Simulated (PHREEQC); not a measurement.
PHREEQC input (ion-association model, wateq4f.dat):

```
SOLUTION 1
  temp 46
  units mol/kgw
  pH 7 charge
  Cl 0.1259
  Zn 0.062
  B 0.028
END
```

Output:

```
Initial solution 1.

-----------------------------Solution composition------------------------------

	Elements           Molality       Moles

	B                 2.800e-02   2.800e-02
	Cl                1.259e-01   1.259e-01
	Zn                6.200e-02   6.200e-02

----------------------------Description of solution----------------------------

                                       pH  =   2.818      Charge balance
                                       pe  =   4.000
                        Activity of water  =   0.997
                 Ionic strength (mol/kgw)  =   1.617e-01
                       Mass of water (kg)  =   1.000e+00
                 Total alkalinity (eq/kg)  =  -1.900e-03
                       Temperature (°C)  =  46.00
                  Electrical balance (eq)  =   2.334e-14
 Percent error, 100*(Cat-|An|)/(Cat+|An|)  =   0.00
                               Iterations  =   9
                                  Total H  = 1.110983e+02
                                  Total O  = 5.559022e+01

----------------------------Distribution of species----------------------------

                                               Log       Log       Log    mole V
   Species          Molality    Activity  Molality  Activity     Gamma  cm³/mol

   H+              1.900e-03   1.520e-03    -2.721    -2.818    -0.097      0.00
   OH-             3.827e-11   2.738e-11   -10.417   -10.563    -0.145     (0)
   H2O             5.551e+01   9.965e-01     1.744    -0.002     0.000     18.20
B             2.800e-02
   H3BO3           2.800e-02   2.906e-02    -1.553    -1.537     0.016     (0)
   H2BO3-          2.274e-08   1.574e-08    -7.643    -7.803    -0.160     (0)
Cl            1.259e-01
   Cl-             1.122e-01   8.076e-02    -0.950    -1.093    -0.143     (0)
   ZnCl+           1.179e-02   8.559e-03    -1.929    -2.068    -0.139     (0)
   ZnCl2           7.545e-04   7.831e-04    -3.122    -3.106     0.016     (0)
   ZnCl3-          1.099e-04   7.983e-05    -3.959    -4.098    -0.139     (0)
   ZnCl4-2         1.226e-05   3.774e-06    -4.912    -5.423    -0.512     (0)
   ZnOHCl          2.800e-08   2.906e-08    -7.553    -7.537     0.016     (0)
H(0)          2.593e-17
   H2              1.297e-17   1.346e-17   -16.887   -16.871     0.016     (0)
O(0)          0.000e+00
   O2              0.000e+00   0.000e+00   -52.326   -52.310     0.016     (0)
Zn            6.200e-02
   Zn+2            4.934e-02   1.658e-02    -1.307    -1.780    -0.474     (0)
   ZnCl+           1.179e-02   8.559e-03    -1.929    -2.068    -0.139     (0)
   ZnCl2           7.545e-04   7.831e-04    -3.122    -3.106     0.016     (0)
   ZnCl3-          1.099e-04   7.983e-05    -3.959    -4.098    -0.139     (0)
   ZnCl4-2         1.226e-05   3.774e-06    -4.912    -5.423    -0.512     (0)
   ZnOH+           7.059e-08   5.277e-08    -7.151    -7.278    -0.126     (0)
   ZnOHCl          2.800e-08   2.906e-08    -7.553    -7.537     0.016     (0)
   Zn(OH)2         8.640e-14   8.968e-14   -13.063   -13.047     0.016     (0)
   Zn(OH)3-        2.487e-22   1.859e-22   -21.604   -21.731    -0.126     (0)
   Zn(OH)4-2       6.184e-32   1.931e-32   -31.209   -31.714    -0.505     (0)

------------------------------Saturation indices-------------------------------

  Phase               SI** log IAP   log K(319 K,   1 atm)

  H2(g)           -13.64    -16.87   -3.23  H2
  H2O(g)           -1.00     -0.00    1.00  H2O
  O2(g)           -49.30    -52.31   -3.01  O2
  Zincite(c)       -6.23      3.85   10.09  ZnO
  Zn(OH)2-a        -8.60      3.85   12.45  Zn(OH)2
  Zn(OH)2-b        -7.90      3.85   11.75  Zn(OH)2
  Zn(OH)2-c        -8.35      3.85   12.20  Zn(OH)2
  Zn(OH)2-e        -7.65      3.85   11.50  Zn(OH)2
  Zn(OH)2-g        -7.86      3.85   11.71  Zn(OH)2
  Zn2(OH)3Cl      -11.40      3.80   15.20  Zn2(OH)3Cl
  Zn5(OH)8Cl2     -27.06     11.44   38.50  Zn5(OH)8Cl2
  ZnCl2           -10.15     -3.97    6.19  ZnCl2
  ZnMetal         -33.76     -9.78   23.98  Zn
  ZnO(a)           -7.46      3.85   11.31  ZnO

**For a gas, SI = log10(fugacity). Fugacity = pressure * phi / 1 atm.
  For ideal gases, phi = 1.
```

Precipitation was switched off in this run. Constants without temperature data keep their 25 °C values here. Rows of some solids may be left out of the saturation table. The pe isn't typed and stays at its default of 4, so the indices of metals, sulfur and redox gases mean little. Solids whose constants lack an enthalpy keep their 25 °C log K in the table.
